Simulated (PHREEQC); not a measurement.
PHREEQC input (ion-association model, wateq4f.dat):

```
SOLUTION_MASTER_SPECIES
  An  An-  0  An  62.0  # stands for a non-complexing anion
SOLUTION_SPECIES
  An- = An-
    -log_k 0
    -gamma 3.0 0
PHASES
  Fix_H+
    H+ = H+
    -log_k 0
SOLUTION 1
  temp 25
  units mmol/kgw
  pH 7 charge
  S(6) 0.00034
  Cu(2) 0.00034
  Na 1
  An 1
END
SELECTED_OUTPUT 1
  -reset false
  -pH true
  -pe true
  -ionic_strength true
  -water true
  -totals Cu Na S Cu(1) Cu(2) S(-2) S(6)
  -molalities Hfo_wOH Hfo_wOH2+ Hfo_wO- Hfo_sOH Hfo_sOH2+ Hfo_sO- Hfo_sOCu+ Hfo_wOCu+ Hfo_wSO4- Hfo_wOHSO4-2
  -saturation_indices Tenorite Brochantite Antlerite Mirabilite Chalcanthite
USER_PUNCH 1
  -headings sigma psi
  10 PUNCH EDL("sigma", "Hfo"), EDL("psi", "Hfo")
PRINT
  -reset false
USE solution 1
SURFACE 1
  Hfo_wOH 0.000155056 600 0.069
  Hfo_sOH 3.8764e-06
EQUILIBRIUM_PHASES 1
  Fix_H+ -4 HAn 10
    -force_equality true
  O2(g) -0.68 10
END
# ... the last block is repeated for the other 12 points of pH, with NaOH or the acid as the point needs
```

Selected output (columns that matter, 13 of 13 rows; pH added in front):

```
pH	mu	Cu	Na	S	m_Hfo_wOH	m_Hfo_wOH2+	m_Hfo_wO-	si_Tenorite	si_Brochantite	si_Antlerite	si_Mirabilite	si_Chalcanthite	sigma	psi
4	0.0011298	3.3812e-07	0.001	4.2027e-11	9.7064e-05	5.3627e-05	4.0247e-06	-6.1553	-27.928	-22.343	-15.366	-14.342	0.1171	0.20987
4.67	0.0010375	3.1406e-07	0.001	3.0979e-10	0.0001106	3.6411e-05	7.6968e-06	-4.845	-23.154	-18.879	-14.492	-13.499	0.067183	0.18353
5.33	0.0010132	1.5103e-07	0.001	3.2149e-09	0.00011613	2.7196e-05	1.136e-05	-3.8432	-19.45	-16.176	-13.474	-12.8	0.036752	0.15324
6	0.0010051	1.5152e-08	0.001	4.0959e-08	0.00011806	2.2358e-05	1.4281e-05	-3.5121	-18.359	-15.417	-12.368	-12.703	0.018687	0.11906
6.67	0.0010024	1.1436e-09	0.001	2.3839e-07	0.00011876	1.9861e-05	1.6269e-05	-3.4407	-18.649	-15.778	-11.603	-13.207	0.0089005	0.082622
7.33	0.0010012	3.8581e-10	0.001	3.323e-07	0.00011896	1.8634e-05	1.7396e-05	-3.4118	-19.709	-16.867	-11.459	-14.354	0.0037093	0.045259
8	0.0010019	3.5405e-10	0.0010015	3.3961e-07	0.00011898	1.7943e-05	1.8073e-05	-3.3953	-20.974	-18.148	-11.448	-15.668	0.00047834	0.0066003
8.67	0.0010064	3.6322e-10	0.0010066	3.3998e-07	0.00011896	1.7332e-05	1.8705e-05	-3.3803	-22.253	-19.443	-11.443	-16.992	-0.0024835	-0.032148
9.33	0.0010247	3.8198e-10	0.0010258	3.4e-07	0.00011887	1.6463e-05	1.9662e-05	-3.358	-23.485	-20.697	-11.428	-18.291	-0.0068356	-0.06989
10	0.0011083	4.2339e-10	0.0011112	3.4e-07	0.00011849	1.4855e-05	2.1651e-05	-3.3134	-24.649	-21.905	-11.362	-19.588	-0.015415	-0.10697
10.67	0.0014976	5.3977e-10	0.0015047	3.4e-07	0.00011663	1.1674e-05	2.6693e-05	-3.2089	-25.581	-22.942	-11.114	-20.835	-0.035029	-0.14082
11.33	0.003299	1.027e-09	0.0033169	3.4e-07	0.00010669	6.1929e-06	4.2109e-05	-2.9343	-25.839	-23.474	-10.48	-21.916	-0.084865	-0.16586
12	0.012275	5.3145e-09	0.012317	3.4e-07	6.85e-05	1.2612e-06	8.5234e-05	-2.2492	-24.534	-22.855	-9.4807	-22.667	-0.19949	-0.17599
```

Complexes and solids missing from the database can't appear. The database's constant for dissolved Cu(OH)2 is higher than later reviews accept.
